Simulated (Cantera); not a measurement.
Charge: 1 mol CH3SiCl3, 0.31 mol C3H8, a varied amount of H2, at 7.50 Torr.

Equilibrium computed with Cantera from the NASA thermochemical tables; the gas is ideal and each condensed phase is pure. Candidate condensed phases: C, C6H6, C7H8, C8H18, Si, SiC; 109 gas species. The feed counts by its element totals alone. The tables' values for SiCl3 are old estimates. The numbers say what is thermodynamically allowed, not how fast it happens.

What condenses at these points (T in K, n(H2) in mol): (2325, 230); (2325, 170); (2225, 230); (1525, 170); (2125, 150); (1525, 410)?


```json
[
 {"T (K)": "2325", "n(H2) in mol": "230", "condensed phases": "gas only", "Si condensed (%)": "0.0"},
 {"T (K)": "2325", "n(H2) in mol": "170", "condensed phases": "C", "Si condensed (%)": "0.0"},
 {"T (K)": "2225", "n(H2) in mol": "230", "condensed phases": "C", "Si condensed (%)": "0.0"},
 {"T (K)": "1525", "n(H2) in mol": "170", "condensed phases": "C + SiC", "Si condensed (%)": "99.9"},
 {"T (K)": "2125", "n(H2) in mol": "150", "condensed phases": "C + SiC", "Si condensed (%)": "69.9"},
 {"T (K)": "1525", "n(H2) in mol": "410", "condensed phases": "C + SiC", "Si condensed (%)": "99.9"}
]
```
